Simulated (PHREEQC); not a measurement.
Part of a PHREEQC output (ion-association model, phreeqc.dat) (species under 1e-09 mol/kgw left out):

```
Initial solution 1.

-----------------------------Solution composition------------------------------

	Elements           Molality       Moles

	Al                3.100e-03   3.100e-03
	Cl                9.300e-03   9.300e-03
	S(6)              2.500e-01   2.500e-01

----------------------------Description of solution----------------------------

                                       pH  =   0.656      Charge balance
                                       pe  =   4.000
    Specific Conductance (µS/cm,  25°C)  = 85891
                        Density (g/cm³)  =   1.01233
                               Volume (L)  =   1.01245
                        Activity of water  =   0.991
                 Ionic strength (mol/kgw)  =   3.188e-01
                       Mass of water (kg)  =   1.000e+00
                 Total alkalinity (eq/kg)  =  -5.000e-01
                       Temperature (°C)  =  25.00
                  Electrical balance (eq)  =   1.995e-12
 Percent error, 100*(Cat-|An|)/(Cat+|An|)  =   0.00
                               Iterations  =  15
                                  Total H  = 1.115124e+02
                                  Total O  = 5.650622e+01

----------------------------Distribution of species----------------------------

                                               Log       Log       Log    mole V
   Species          Molality    Activity  Molality  Activity     Gamma  cm³/mol

   H+              2.831e-01   2.208e-01    -0.548    -0.656    -0.108      0.00
   H2O             5.551e+01   9.908e-01     1.744    -0.004     0.000     18.07
Al            3.100e-03
   AlSO4+          1.987e-03   1.384e-03    -2.702    -2.859    -0.157     (0)
   Al+3            5.536e-04   5.919e-05    -3.257    -4.228    -0.971    -40.61
   Al(SO4)2-       4.648e-04   3.238e-04    -3.333    -3.490    -0.157     (0)
   AlHSO4+2        9.423e-05   2.711e-05    -4.026    -4.567    -0.541     (0)
   AlOH+2          9.927e-09   2.638e-09    -8.003    -8.579    -0.576    -26.81
Cl            9.300e-03
   Cl-             9.300e-03   6.336e-03    -2.032    -2.198    -0.167     18.56
S(6)          2.500e-01
   HSO4-           2.168e-01   1.588e-01    -0.664    -0.799    -0.135     40.75
   SO4-2           3.016e-02   7.397e-03    -1.521    -2.131    -0.610     16.52
   AlSO4+          1.987e-03   1.384e-03    -2.702    -2.859    -0.157     (0)
   Al(SO4)2-       4.648e-04   3.238e-04    -3.333    -3.490    -0.157     (0)
   AlHSO4+2        9.423e-05   2.711e-05    -4.026    -4.567    -0.541     (0)

------------------------------Saturation indices-------------------------------

  Phase               SI** log IAP   log K(298 K,   1 atm)

  Al(OH)3(a)      -13.07     -2.27   10.80  Al(OH)3
  Gibbsite        -10.38     -2.27    8.11  Al(OH)3
  H2(g)            -9.36    -12.46   -3.10  H2
  H2O(g)           -1.51     -0.00    1.50  H2O
  O2(g)           -64.57    -67.46   -2.89  O2

**For a gas, SI = log10(fugacity). Fugacity = pressure * phi / 1 atm.
  For ideal gases, phi = 1.
```

**Question.** What share of the Al does its main species hold, and what mean charge does dissolved Al carry?

**Answer.** AlSO4+ holds 64 % of the Al; over all its species the charge per Al is 1.09.

No solid was allowed to form. Complexes and solids missing from the database can't appear. Rows of some solids may be left out of the saturation table. The pe isn't typed and stays at its default of 4, so the indices of metals, sulfur and redox gases mean little.
